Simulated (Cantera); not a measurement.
A perfectly stirred reactor is fed with C2H4 : O2 : N2 = 0.0046 : 0.007 : 1 (molar parts), at 740000 Pa; it is held at 1423 K, and followed from long to short residence time.

Cantera simulation using GRI-Mech 3.0 (53 species, 325 reactions); the numbers are that mechanism's predictions, not measurements. GRI-Mech 3.0 was tuned for natural gas; its chemistry of ethylene as a main component is partial and can be far from experiment.

**Question.** What does this change do: 0.015 parts CH4 added?

**Answer.** 
| quantity | before | after |
|---|---|---|
| x(C2H4) at τ = 0.420 s | 9.24e-5 | 0.000511 |
| x(O2) at τ = 0.420 s | 0.000207 | 0.000451 |
| x(CO) at τ = 0.420 s | 0.00441 | 0.00577 |
| x(CO2) at τ = 0.420 s | 0.00210 | 0.000736 |
| x(CH2O) at τ = 0.420 s | 1.22e-6 | 4.74e-6 |
| x(C2H4) at τ = 44.0 ms | 0.000216 | 0.00139 |
| x(O2) at τ = 44.0 ms | 0.000502 | 0.00163 |
| x(CO) at τ = 44.0 ms | 0.00478 | 0.00504 |
| x(CO2) at τ = 44.0 ms | 0.00161 | 0.000441 |
| x(CH2O) at τ = 44.0 ms | 3.36e-6 | 2.38e-5 |
GRI-Mech 3.0 stops at C3 and has no aromatics, soot or wall deposition, so with more carbon than oxygen in the feed, carbon stays in small species such as C2H2 where larger ones or solid carbon would form.
